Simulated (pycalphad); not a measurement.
All values are pycalphad results on the COST 507 light-alloy database (1999) (1 atm), not direct measurements. These are 1990s assessments: newer ones move some temperatures and phases. Amounts are mole fractions of atoms.

### Question
Give the equilibrium state of Mg-1.32Si-7.19Cu (at.%) at 730 K.

### Answer
```
T = 730.00 K, P = 101325 Pa, N = 1 mol of atoms
G = -32281 J/mol, H = 8792 J/mol, S = 56.26 J/(mol K)  (SER reference)
chemical potentials (J/mol): Mg -29688, Si -76780, Cu -57116
phase             fraction      x(Mg)      x(Si)      x(Cu)
HCP_A3              0.7455     0.9996   7.45e-07    0.00035
CUMG2               0.2149     0.6667       none     0.3333
MG2SI               0.0396     0.6667     0.3333       none
```

### Question
Give the equilibrium state of Mg-1.32Si-7.19Cu (at.%) at 850 K.

### Answer
```
T = 850.00 K, P = 101325 Pa, N = 1 mol of atoms
G = -40083 J/mol, H = 21222 J/mol, S = 72.12 J/(mol K)  (SER reference)
chemical potentials (J/mol): Mg -36787, Si -81837, Cu -74348
phase             fraction      x(Mg)      x(Si)      x(Cu)
LIQUID              0.9385     0.9093     0.0141     0.0766
HCP_A3              0.0615     0.9997   7.53e-06   0.000266
```

Database names, with the compositions (at.%) that they take in these runs: MG2SI: Mg 67 Si 33; CUMG2: Mg 67 Cu 33. HCP_A3 is hcp. An entry "none" or "no" means that the model of the phase leaves that element out.
